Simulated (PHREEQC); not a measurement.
NaOH is added in steps, without added water, to 1 kg of water holding 0.081 mol CaCl2, 7.8e-05 mol MnCl2 and 0.0036 mol MgCl2, at 25 °C. No oxygen is let in. The system is closed to CO2. The run lets Brucite, Portlandite, Pyrochroite, Halite precipitate or redissolve, and no other solid.

Base run: PHREEQC, ion-association model, wateq4f.dat. Each further column changes one thing. The table gives pH.

| NaOH added (mol) | base | MgCl2 from 0.0036 to 0.036 mol/kgw | diluted 10-fold with water | no solid may form |
|---|---|---|---|---|
| 0 | 6.84 | 6.62 | 6.96 | 6.84 |
| 0.0028 | 9.99 | 9.41 | 11.22 | 11.05 |
| 0.0056 | 10.17 | 9.42 | 11.59 | 11.36 |
| 0.007 | 10.37 | 9.42 | 11.69 | 11.47 |
| 0.0098 | 11.10 | 9.43 | 11.85 | 11.62 |
| 0.0126 | 11.42 | 9.44 | 11.97 | 11.74 |
| 0.0154 | 11.61 | 9.45 | 12.06 | 11.83 |
| 0.0182 | 11.74 | 9.46 | 12.13 | 11.91 |
| 0.021 | 11.84 | 9.48 | 12.20 | 11.98 |
| 0.0224 | 11.88 | 9.48 | 12.23 | 12.01 |
| 0.0252 | 11.96 | 9.49 | 12.28 | 12.07 |
| 0.028 | 12.02 | 9.51 | 12.32 | 12.12 |

 In at least one series the solution becomes supersaturated in solids that the run did not let form, among them Brucite, Pyrochroite.
